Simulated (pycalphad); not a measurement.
All values are pycalphad results on the COST 507 light-alloy database (1999) (1 atm), not direct measurements. These are 1990s assessments: newer ones move some temperatures and phases. Phase fractions are per mole of atoms.

Q: Give the equilibrium state of Si-86.74Zr (wt.%) at 2125 K.

A: 
```
T = 2125.00 K, P = 101325 Pa, N = 1 mol of atoms
G = -194562 J/mol, H = -24634 J/mol, S = 79.97 J/(mol K)  (SER reference)
chemical potentials (J/mol): Si -254609, Zr -164758
phase             fraction      x(Si)      x(Zr)
SIZR2               0.9901     0.3333     0.6667
LIQUID              0.0099     0.1687     0.8313
```

Q: Give the equilibrium state of Si-86.74Zr (wt.%) at 1600 K.

A: SIZR2, fraction 0.980, with 86.7 Zr wt.%; SIZR3, fraction 0.020, with 90.7 Zr wt.%.

Database names, with the compositions (at.%) that they take in these runs: SIZR2: Zr 67 Si 33; SIZR3: Zr 75 Si 25.
